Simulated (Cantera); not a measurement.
A perfectly stirred reactor is fed with C2H6 : O2 : N2 = 1 : 4.73 : 17.8 (molar parts), equivalence ratio 0.74, at 1.28 atm; it is adiabatic with a 575 K inlet, and is followed from long to short residence time, starting on the burning branch (τ in s: 0.28, 0.12, 0.055, 0.024, 0.011, 0.0048, 0.0022, 0.00096, 0.00043, 0.00019, 8.5e-05, 3.8e-05, 1.7e-05).

Detailed kinetics in Cantera: GRI-Mech 3.0 (53 species, 325 reactions).

One state of this run: T (K) = 2043; x C2H6 = 6.29e-6; x O2 = 0.0535; x NO = 0.000101; x C2H4 = 9.91e-6; x OH = 0.00627. x: mole fraction; the columns are a selection and need not sum to one.

Question: Which value of τ (s) does it belong to?
A. 8.5e-5
B. 0.0048
C. 0.00043
D. 0.0022

Answer: D, 0.0022
